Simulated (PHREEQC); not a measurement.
Part of a PHREEQC output (ion-association model, phreeqc.dat) (species under 1e-09 mol/kgw left out):

```
Initial solution 1.

-----------------------------Solution composition------------------------------

	Elements           Molality       Moles

	F                 1.080e-02   1.080e-02
	N(-3)             4.850e-05   4.850e-05
	P                 7.100e-05   7.100e-05
	Si                1.500e-03   1.500e-03

----------------------------Description of solution----------------------------

                                       pH  =   2.518      Charge balance
                                       pe  =   4.000
    Specific Conductance (µS/cm,  20°C)  = 988
                        Density (g/cm³)  =   0.99838
                               Volume (L)  =   1.00190
                        Activity of water  =   1.000
                 Ionic strength (mol/kgw)  =   4.606e-03
                       Mass of water (kg)  =   1.000e+00
                 Total alkalinity (eq/kg)  =  -1.082e-02
                       Temperature (°C)  =  20.00
                  Electrical balance (eq)  =   1.886e-15
 Percent error, 100*(Cat-|An|)/(Cat+|An|)  =   0.00
                               Iterations  =  12
                                  Total H  = 1.110190e+02
                                  Total O  = 5.550722e+01

----------------------------Distribution of species----------------------------

                                               Log       Log       Log    mole V
   Species          Molality    Activity  Molality  Activity     Gamma  cm³/mol

   H+              3.238e-03   3.031e-03    -2.490    -2.518    -0.029      0.00
   H2O             5.551e+01   9.999e-01     1.744    -0.000     0.000     18.05
F             1.080e-02
   HF              2.276e-03   2.278e-03    -2.643    -2.642     0.000     12.26
   SiF6-2          1.320e-03   9.933e-04    -2.879    -3.003    -0.124     42.36
   F-              5.895e-04   5.479e-04    -3.229    -3.261    -0.032     -1.35
   HF2-            4.938e-06   4.593e-06    -5.306    -5.338    -0.031     21.84
N(-3)         4.850e-05
   NH4+            4.850e-05   4.500e-05    -4.314    -4.347    -0.033     17.82
P             7.100e-05
   H2PO4-          5.104e-05   4.756e-05    -4.292    -4.323    -0.031     33.36
   H3PO4           1.996e-05   1.998e-05    -4.700    -4.699     0.000     47.12
   HPO4-2          1.258e-09   9.468e-10    -8.900    -9.024    -0.124      6.98
Si            1.500e-03
   SiF6-2          1.320e-03   9.933e-04    -2.879    -3.003    -0.124     42.36
   H4SiO4          1.797e-04   1.799e-04    -3.745    -3.745     0.000     52.53

------------------------------Saturation indices-------------------------------

  Phase               SI** log IAP   log K(293 K,   1 atm)

  Chalcedony       -0.13     -3.74   -3.61  SiO2
  H2(g)           -13.08    -16.16   -3.09  H2
  H2O(g)           -1.63     -0.00    1.63  H2O
  NH3(g)          -13.13    -11.23    1.90  NH3
  O2(g)           -58.84    -61.69   -2.85  O2
  Quartz            0.31     -3.74   -4.06  SiO2
  SiO2(a)          -0.99     -3.74   -2.75  SiO2

**For a gas, SI = log10(fugacity). Fugacity = pressure * phi / 1 atm.
  For ideal gases, phi = 1.
```

Task: What share of the Si does its main species hold, and what mean charge does dissolved Si carry?

Result: SiF6-2 holds 88 % of the Si; over all its species the charge per Si is -1.76.

No solid was allowed to form. The solution is supersaturated, for example in Quartz (slow to form), so a real one may precipitate; this is no full list. Species that the database lacks are ignored. SiF6-2 is the database's only silicon fluoride. Rows of some solids may be left out of the saturation table. The pe isn't typed and stays at its default of 4, so the indices of metals, sulfur and redox gases mean little. The printed conductance leaves out ions that have no diffusion coefficient in the database.
